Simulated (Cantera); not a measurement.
What does this Cantera script print?

```python
import numpy as np
import cantera as ct

gas_names = """
    NO O
""".split()
cond_names = """
    AL2O3(a) AL2O3(L) ALN(s)
""".split()


def load(file, names, dense=False):
    # The tables refer to 1 bar. Condensed volumes are neglected.
    table = {s.name: s for s in ct.Species.list_from_file(file)}
    out = []
    for n in names:
        d = dict(table[n].input_data)
        d["thermo"] = dict(d["thermo"], **{"reference-pressure": 1e5})
        if dense:
            d["equation-of-state"] = {"model": "constant-volume", "density": "1e6 g/cm^3"}
        out.append(ct.Species.from_dict(d))
    return out


species = {s.name: s for s in load("nasa_gas.yaml", gas_names) + load("nasa_condensed.yaml", cond_names)}
# Each term lists the table entries of one substance; the one whose range holds T is used.
reactions = {
    '2 NO(g) + Al2O3 = 5 O(g) + 2 AlN':
        [(-2, ['NO']), (-1, ['AL2O3(a)', 'AL2O3(L)']), (5, ['O']), (2, ['ALN(s)'])],
}


def pick(names, T):
    return next(species[n] for n in names if species[n].thermo.min_temp <= T <= species[n].thermo.max_temp)


results = []
for label, terms in reactions.items():
    print(label)
    print("     T/K   dH/kJ  dS/(J/K)   dG/kJ   log10 K")
    for T in [300, 1375, 1425, 1475, 1525, 1575, 1625, 1675, 1725]:
        used = [(nu, pick(names, T)) for nu, names in terms]
        dH = sum(nu * s.thermo.h(T) for nu, s in used) / 1e6
        dS = sum(nu * s.thermo.s(T) for nu, s in used) / 1e3
        dG = dH - T * dS / 1e3
        logK = -dG * 1e6 / (ct.gas_constant * T * np.log(10))
        results.append((label, T, dH, dS, dG, logK, [s.name for _, s in used]))
        print(f"{T:8g} {dH:8.1f} {dS:8.1f} {dG:8.1f} {logK:8.2f}")
```

Output:

```
2 NO(g) + Al2O3 = 5 O(g) + 2 AlN
     T/K   dH/kJ  dS/(J/K)   dG/kJ   log10 K
     300   2103.1    373.3   1991.1  -346.68
    1375   2117.5    398.6   1569.4   -59.62
    1425   2117.6    398.7   1549.4   -56.80
    1475   2117.7    398.8   1529.5   -54.16
    1525   2117.8    398.9   1509.6   -51.70
    1575   2117.9    398.9   1489.6   -49.40
    1625   2117.9    398.9   1469.7   -47.24
    1675   2117.9    398.9   1449.7   -45.21
    1725   2117.9    398.9   1429.8   -43.29
```

Cantera with NASA thermochemical tables; ideal gases at 1 bar, condensed phases pure. Condensed species are held in their standard states even where they would react or evaporate.
